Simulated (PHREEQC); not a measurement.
PHREEQC input (ion-association model, wateq4f.dat):

```
SOLUTION 1
  temp 25
  units mmol/kgw
  pH 7 charge
  C(4) 34
  Na 34
END
```

Output (species under 1e-08 mol/kgw left out):

```
Initial solution 1.

-----------------------------Solution composition------------------------------

	Elements           Molality       Moles

	C(4)              3.400e-02   3.400e-02
	Na                3.400e-02   3.400e-02

----------------------------Description of solution----------------------------

                                       pH  =   8.136      Charge balance
                                       pe  =   4.000
                        Activity of water  =   0.999
                 Ionic strength (mol/kgw)  =   3.379e-02
                       Mass of water (kg)  =   1.000e+00
                 Total alkalinity (eq/kg)  =   3.400e-02
                       Total CO2 (mol/kg)  =   3.400e-02
                       Temperature (°C)  =  25.00
                  Electrical balance (eq)  =  -3.454e-11
 Percent error, 100*(Cat-|An|)/(Cat+|An|)  =  -0.00
                               Iterations  =   6
                                  Total H  = 1.110455e+02
                                  Total O  = 5.560777e+01

----------------------------Distribution of species----------------------------

                                               Log       Log       Log    mole V
   Species          Molality    Activity  Molality  Activity     Gamma  cm³/mol

   OH-             1.634e-06   1.367e-06    -5.787    -5.864    -0.077     (0)
   H2O             5.551e+01   9.989e-01     1.744    -0.000     0.000     18.07
C(4)          3.400e-02
   HCO3-           3.266e-02   2.775e-02    -1.486    -1.557    -0.071     (0)
   CO2             4.532e-04   4.568e-04    -3.344    -3.340     0.003     (0)
   NaHCO3          4.379e-04   4.413e-04    -3.359    -3.355     0.003     (0)
   CO3-2           3.413e-04   1.780e-04    -3.467    -3.750    -0.283     (0)
   NaCO3-          1.103e-04   9.371e-05    -3.957    -4.028    -0.071     (0)
Na            3.400e-02
   Na+             3.345e-02   2.828e-02    -1.476    -1.549    -0.073     (0)
   NaHCO3          4.379e-04   4.413e-04    -3.359    -3.355     0.003     (0)
   NaCO3-          1.103e-04   9.371e-05    -3.957    -4.028    -0.071     (0)

------------------------------Saturation indices-------------------------------

  Phase               SI** log IAP   log K(298 K,   1 atm)

  CO2(g)           -1.87     -3.34   -1.47  CO2
  H2(g)           -24.27    -27.42   -3.15  H2
  H2O(g)           -1.51     -0.00    1.51  H2O
  Nahcolite        -2.56     -3.11   -0.55  NaHCO3
  Natron           -5.54     -6.85   -1.31  Na2CO3:10H2O
  O2(g)           -34.64    -37.54   -2.89  O2
  Thermonatrite    -6.97     -6.85    0.12  Na2CO3:H2O
  Trona            -9.16     -9.95   -0.80  NaHCO3:Na2CO3:2H2O

**For a gas, SI = log10(fugacity). Fugacity = pressure * phi / 1 atm.
  For ideal gases, phi = 1.
```

This is a speciation only: nothing precipitates in the calculation. Complexes and solids missing from the database can't appear. Rows of some solids may be left out of the saturation table. The pe isn't typed and stays at its default of 4, so the indices of metals, sulfur and redox gases mean little.
